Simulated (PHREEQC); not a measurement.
Part of a PHREEQC output (ion-association model, phreeqc.dat) (species under 1e-09 mol/kgw left out):

```
Initial solution 1.

-----------------------------Solution composition------------------------------

	Elements           Molality       Moles

	Al                2.070e-05   2.070e-05
	Ca                1.179e-03   1.179e-03
	Cl                8.864e-04   8.864e-04
	K                 4.172e-04   4.172e-04
	Mg                2.001e-03   2.001e-03
	Na                8.489e-03   8.489e-03
	O(0)              3.590e-04   3.590e-04
	S(6)              4.271e-03   4.271e-03
	Sr                9.046e-05   9.046e-05
	Zn                5.236e-06   5.236e-06

----------------------------Description of solution----------------------------

                                       pH  =   2.800
                                       pe  =   9.300
    Specific Conductance (µS/cm,  79°C)  = 3969
                        Density (g/cm³)  =   0.97309
                               Volume (L)  =   1.02844
                        Activity of water  =   1.000
                 Ionic strength (mol/kgw)  =   1.546e-02
                       Mass of water (kg)  =   1.000e+00
                 Total alkalinity (eq/kg)  =  -2.724e-03
                       Temperature (°C)  =  79.00
                  Electrical balance (eq)  =   8.813e-03
 Percent error, 100*(Cat-|An|)/(Cat+|An|)  =  40.57
                               Iterations  =   6
                                  Total H  = 1.110152e+02
                                  Total O  = 5.552366e+01

---------------------------------Redox couples---------------------------------

	Redox couple             pe  Eh (volts)

	O(-2)/O(0)          13.9964      0.9779

----------------------------Distribution of species----------------------------

                                               Log       Log       Log    mole V
   Species          Molality    Activity  Molality  Activity     Gamma  cm³/mol

   H+              1.784e-03   1.585e-03    -2.749    -2.800    -0.051      0.00
   H2O             5.551e+01   9.997e-01     1.744    -0.000     0.000     18.53
Al            2.070e-05
   AlSO4+          1.459e-05   1.272e-05    -4.836    -4.895    -0.060     (0)
   Al+3            4.872e-06   1.679e-06    -5.312    -5.775    -0.463    -45.96
   Al(SO4)2-       7.559e-07   6.590e-07    -6.122    -6.181    -0.060     (0)
   AlOH+2          4.229e-07   2.485e-07    -6.374    -6.605    -0.231    -29.88
   Al(OH)2+        4.400e-08   3.852e-08    -7.357    -7.414    -0.058     (0)
   AlHSO4+2        6.865e-09   3.937e-09    -8.163    -8.405    -0.242     (0)
Ca            1.179e-03
   Ca+2            9.816e-04   5.758e-04    -3.008    -3.240    -0.232    -18.43
   CaSO4           1.905e-04   1.911e-04    -3.720    -3.719     0.002      8.64
   CaHSO4+         6.467e-06   5.628e-06    -5.189    -5.250    -0.060     (0)
Cl            8.864e-04
   Cl-             8.863e-04   7.698e-04    -3.052    -3.114    -0.061     17.54
   ZnCl+           4.300e-08   3.739e-08    -7.367    -7.427    -0.061     15.90
K             4.172e-04
   K+              4.088e-04   3.548e-04    -3.388    -3.450    -0.062     10.04
   KSO4-           8.376e-06   7.333e-06    -5.077    -5.135    -0.058     34.04
Mg            2.001e-03
   Mg+2            1.254e-03   7.433e-04    -2.902    -3.129    -0.227    -23.63
   MgSO4           7.467e-04   7.494e-04    -3.127    -3.125     0.002      6.99
Na            8.489e-03
   Na+             8.414e-03   7.342e-03    -2.075    -2.134    -0.059      0.20
   NaSO4-          7.440e-05   6.513e-05    -4.128    -4.186    -0.058     10.11
O(0)          3.590e-04
   O2              1.795e-04   1.802e-04    -3.746    -3.744     0.002     33.14
S(6)          4.271e-03
   SO4-2           2.275e-03   1.325e-03    -2.643    -2.878    -0.235     15.62
   HSO4-           9.342e-04   8.129e-04    -3.030    -3.090    -0.060     41.43
   MgSO4           7.467e-04   7.494e-04    -3.127    -3.125     0.002      6.99
   CaSO4           1.905e-04   1.911e-04    -3.720    -3.719     0.002      8.64
   NaSO4-          7.440e-05   6.513e-05    -4.128    -4.186    -0.058     10.11
   SrSO4           1.864e-05   1.870e-05    -4.730    -4.728     0.002     25.38
   AlSO4+          1.459e-05   1.272e-05    -4.836    -4.895    -0.060     (0)
   KSO4-           8.376e-06   7.333e-06    -5.077    -5.135    -0.058     34.04
   CaHSO4+         6.467e-06   5.628e-06    -5.189    -5.250    -0.060     (0)
   ZnSO4           1.057e-06   1.061e-06    -5.976    -5.974     0.002     16.84
   Al(SO4)2-       7.559e-07   6.590e-07    -6.122    -6.181    -0.060     (0)
   Zn(SO4)2-2      1.401e-08   8.037e-09    -7.853    -8.095    -0.242     13.06
   AlHSO4+2        6.865e-09   3.937e-09    -8.163    -8.405    -0.242     (0)
Sr            9.046e-05
   Sr+2            7.182e-05   4.227e-05    -4.144    -4.374    -0.230    -18.73
   SrSO4           1.864e-05   1.870e-05    -4.730    -4.728     0.002     25.38
Zn            5.236e-06
   Zn+2            4.121e-06   2.403e-06    -5.385    -5.619    -0.234    -28.19
   ZnSO4           1.057e-06   1.061e-06    -5.976    -5.974     0.002     16.84
   ZnCl+           4.300e-08   3.739e-08    -7.367    -7.427    -0.061     15.90
   Zn(SO4)2-2      1.401e-08   8.037e-09    -7.853    -8.095    -0.242     13.06

------------------------------Saturation indices-------------------------------

  Phase               SI** log IAP   log K(352 K,   1 atm)

  Al(OH)3(a)       -5.20      2.62    7.82  Al(OH)3
  Alunite          -2.68     -9.73   -7.05  KAl3(SO4)2(OH)6
  Celestite        -0.26     -7.25   -7.00  SrSO4
  Gibbsite         -2.92      2.62    5.55  Al(OH)3
  Gypsum           -1.38     -6.12   -4.74  CaSO4:2H2O
  H2(g)           -24.42    -27.55   -3.13  H2
  H2O(g)           -0.35     -0.00    0.35  H2O
  Halite           -6.85     -5.25    1.61  NaCl
  O2(g)            -0.64     -3.74   -3.10  O2
  Sylvite          -7.69     -6.56    1.13  KCl
  Zn(OH)2(e)      -11.52     -0.02   11.50  Zn(OH)2

**For a gas, SI = log10(fugacity). Fugacity = pressure * phi / 1 atm.
  For ideal gases, phi = 1.
```

**Question.** What share of the K does its main species hold, and what mean charge does dissolved K carry?

**Answer.** K+ holds 98 % of the K; over all its species the charge per K is 0.96.

No solid was allowed to form. Away from 25 °C the constants follow the database's enthalpies or fits; those with neither stay at their 25 °C values. Rows of some solids may be left out of the saturation table. Solids whose constants lack an enthalpy keep their 25 °C log K in the table.
